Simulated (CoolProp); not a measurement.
The fluid at 337.43 K and 0.0678 MPa is throttled through a valve to 0.0449 MPa with no heat exchange. The same conditions are run with several fluids, on thermodynamics alone (safety and materials aside).

Model: reference Helmholtz-energy equation of state of each fluid (acetone: Lemmon 2006; R1234ze(E): Thol 2016; ammonia: Gao 2020; R115: Lemmon 2016; R11: Jacobsen 1992), in CoolProp.

### Question
Rank acetone, R1234ze(E), ammonia, R115, R11 by temperature change (K), highest first.

### Answer
R115 (-0.2), R1234ze(E) (-0.3), ammonia (-0.4), R11 (-0.6), acetone (-1.6)

| fluid | final density (kg/m³) |
|---|---|
| acetone | 0.953 |
| R1234ze(E) | 1.84 |
| ammonia | 0.274 |
| R115 | 2.49 |
| R11 | 2.22 |
